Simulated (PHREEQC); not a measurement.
PHREEQC input (ion-association model, phreeqc.dat):

```
SOLUTION 1
  temp 25
  units mmol/kgw
  pH 7 charge
END
USE solution 1
INCREMENTAL_REACTIONS true
KINETICS 1
  Quartz
    -formula SiO2
    -m0 0.032
    -parms 2 1
  -steps 1.25e+06 1.25e+06 1.25e+06 1.25e+06 1.25e+06 1.25e+06 1.25e+06 1.25e+06 1.25e+06 1.25e+06 1.25e+06 1.25e+06 1.25e+06 1.25e+06 1.25e+06 1.25e+06
  -cvode true
EQUILIBRIUM_PHASES 1
  O2(g) -0.68 10
SELECTED_OUTPUT 1
  -reset false
  -pH true
  -pe true
  -ionic_strength true
  -water true
  -kinetic_reactants Quartz
  -totals Si
  -molalities H+ H4SiO4 OH- O2 H3SiO4- H2SiO4-2
  -saturation_indices Quartz
PRINT
  -reset false
END
```

Selected output (columns that matter, 12 of 16 rows; time (s) added in front):

```
time (s)	pH	mu	Si	m_H+	m_H4SiO4	m_OH-	si_Quartz	dk_Quartz
1.25e+06	6.9974	1.0064e-07	1.6256e-09	1.0064e-07	1.6232e-09	1.0064e-07	-4.8092	-1.6256e-09
2.5e+06	6.9974	1.0065e-07	3.2512e-09	1.0065e-07	3.2464e-09	1.0064e-07	-4.5082	-1.6256e-09
5e+06	6.9974	1.0065e-07	6.5023e-09	1.0065e-07	6.4928e-09	1.0064e-07	-4.2072	-1.6255e-09
6.25e+06	6.9973	1.0065e-07	8.1278e-09	1.0065e-07	8.1159e-09	1.0064e-07	-4.1103	-1.6255e-09
7.5e+06	6.9973	1.0065e-07	9.7533e-09	1.0065e-07	9.739e-09	1.0064e-07	-4.0311	-1.6255e-09
1e+07	6.9973	1.0065e-07	1.3004e-08	1.0065e-07	1.2985e-08	1.0063e-07	-3.9061	-1.6254e-09
1.125e+07	6.9973	1.0065e-07	1.463e-08	1.0065e-07	1.4608e-08	1.0063e-07	-3.855	-1.6254e-09
1.375e+07	6.9973	1.0066e-07	1.788e-08	1.0066e-07	1.7854e-08	1.0063e-07	-3.7678	-1.6254e-09
1.5e+07	6.9973	1.0066e-07	1.9506e-08	1.0066e-07	1.9477e-08	1.0063e-07	-3.7301	-1.6253e-09
1.625e+07	6.9973	1.0066e-07	2.1131e-08	1.0066e-07	2.11e-08	1.0063e-07	-3.6953	-1.6253e-09
1.875e+07	6.9973	1.0066e-07	2.4382e-08	1.0066e-07	2.4346e-08	1.0063e-07	-3.6332	-1.6253e-09
2e+07	6.9973	1.0066e-07	2.6007e-08	1.0066e-07	2.5969e-08	1.0062e-07	-3.6051	-1.6252e-09
```
